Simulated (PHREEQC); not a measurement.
PHREEQC input (Pitzer model, pitzer.dat):

```
SOLUTION 1
  temp 25
  units mol/kgw
  pH 7 charge
  Cl 2
  Li 1.4
  Sr 0.3
END
```

Output:

```
Initial solution 1.

-----------------------------Solution composition------------------------------

	Elements           Molality       Moles

	Cl                2.000e+00   2.000e+00
	Li                1.400e+00   1.400e+00
	Sr                3.000e-01   3.000e-01

----------------------------Description of solution----------------------------

                                       pH  =   6.586      Charge balance
                                       pe  =   4.000
    Specific Conductance (µS/cm,  25°C)  = 113957
                        Density (g/cm³)  =   1.06762
                               Volume (L)  =   1.03681
                        Activity of water  =   0.929
                 Ionic strength (mol/kgw)  =   2.300e+00
                       Mass of water (kg)  =   1.000e+00
                 Total alkalinity (eq/kg)  =   7.615e-18
                       Temperature (°C)  =  25.00
                  Electrical balance (eq)  =  -2.442e-14
 Percent error, 100*(Cat-|An|)/(Cat+|An|)  =  -0.00
                               Iterations  =   6
                         Gamma iterations  =   4
                      Osmotic coefficient  =   1.10464
                         Density of water  =   0.99704
                                  Total H  = 1.110124e+02
                                  Total O  = 5.550622e+01

----------------------------Distribution of species----------------------------

                                                    MacInnes  MacInnes
                                MacInnes       Log       Log       Log    mole V
   Species          Molality    Activity  Molality  Activity     Gamma  cm³/mol

   OH-             1.749e-07   3.621e-08    -6.757    -7.441    -0.684     -0.20
   H+              1.749e-07   2.597e-07    -6.757    -6.586     0.172      0.00
   H2O             5.551e+01   9.290e-01     1.744    -0.032     0.000     18.07
Cl            2.000e+00
   Cl-             2.000e+00   1.142e+00     0.301     0.058    -0.243     19.38
Li            1.400e+00
   Li+             1.400e+00   1.895e+00     0.146     0.278     0.132     -0.22
Sr            3.000e-01
   Sr+2            3.000e-01   1.273e-01    -0.523    -0.895    -0.372    -15.36

------------------------------Saturation indices-------------------------------

  Phase               SI** log IAP   log K(298 K,   1 atm)

  H2O(g)           -1.53     -0.03    1.50  H2O

**For a gas, SI = log10(fugacity). Fugacity = pressure * phi / 1 atm.
  For ideal gases, phi = 1.
```

No solid was allowed to form. Species that the database lacks are ignored. Rows of some solids may be left out of the saturation table. The pe isn't typed and stays at its default of 4, so the indices of metals, sulfur and redox gases mean little.
